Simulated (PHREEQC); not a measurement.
Part of a PHREEQC output (ion-association model, phreeqc.dat) (species under 1e-09 mol/kgw left out):

```
Initial solution 1.

-----------------------------Solution composition------------------------------

	Elements           Molality       Moles

	F                 6.600e-04   6.600e-04
	Na                1.807e-01   1.807e-01
	P                 1.800e-01   1.800e-01

----------------------------Description of solution----------------------------

                                       pH  =   4.421      Charge balance
                                       pe  =   4.000
    Specific Conductance (µS/cm,  25°C)  = 11770
                        Density (g/cm³)  =   1.01265
                               Volume (L)  =   1.00887
                        Activity of water  =   0.994
                 Ionic strength (mol/kgw)  =   1.813e-01
                       Mass of water (kg)  =   1.000e+00
                 Total alkalinity (eq/kg)  =   9.143e-16
                       Temperature (°C)  =  25.00
                  Electrical balance (eq)  =  -4.964e-15
 Percent error, 100*(Cat-|An|)/(Cat+|An|)  =  -0.00
                               Iterations  =  10
                                  Total H  = 1.113724e+02
                                  Total O  = 5.622622e+01

----------------------------Distribution of species----------------------------

                                               Log       Log       Log    mole V
   Species          Molality    Activity  Molality  Activity     Gamma  cm³/mol

   H+              4.734e-05   3.794e-05    -4.325    -4.421    -0.096      0.00
   H2O             5.551e+01   9.939e-01     1.744    -0.003     0.000     18.07
F             6.600e-04
   F-              6.040e-04   4.317e-04    -3.219    -3.365    -0.146     -0.94
   NaF             3.238e-05   3.376e-05    -4.490    -4.472     0.018      7.26
   HF              2.356e-05   2.457e-05    -4.628    -4.610     0.018     12.50
   HF2-            5.421e-08   4.069e-08    -7.266    -7.390    -0.125     22.43
Na            1.807e-01
   Na+             1.806e-01   1.359e-01    -0.743    -0.867    -0.123     -0.96
   NaHPO4-         7.739e-05   5.821e-05    -4.111    -4.235    -0.124     46.51
   NaF             3.238e-05   3.376e-05    -4.490    -4.472     0.018      7.26
P             1.800e-01
   H2PO4-          1.785e-01   1.342e-01    -0.748    -0.872    -0.124     33.78
   H3PO4           7.192e-04   7.499e-04    -3.143    -3.125     0.018     47.41
   HPO4-2          7.128e-04   2.197e-04    -3.147    -3.658    -0.511      8.20
   NaHPO4-         7.739e-05   5.821e-05    -4.111    -4.235    -0.124     46.51

------------------------------Saturation indices-------------------------------

  Phase               SI** log IAP   log K(298 K,   1 atm)

  H2(g)           -16.89    -19.99   -3.10  H2
  H2O(g)           -1.51     -0.00    1.50  H2O
  O2(g)           -49.51    -52.40   -2.89  O2

**For a gas, SI = log10(fugacity). Fugacity = pressure * phi / 1 atm.
  For ideal gases, phi = 1.
```

Question: What share of the F does its main species hold, and what mean charge does dissolved F carry?

Answer: F- holds 92 % of the F; over all its species the charge per F is -0.92.

This is a speciation only: nothing precipitates in the calculation. Rows of some solids may be left out of the saturation table. The pe isn't typed and stays at its default of 4, so the indices of metals, sulfur and redox gases mean little.
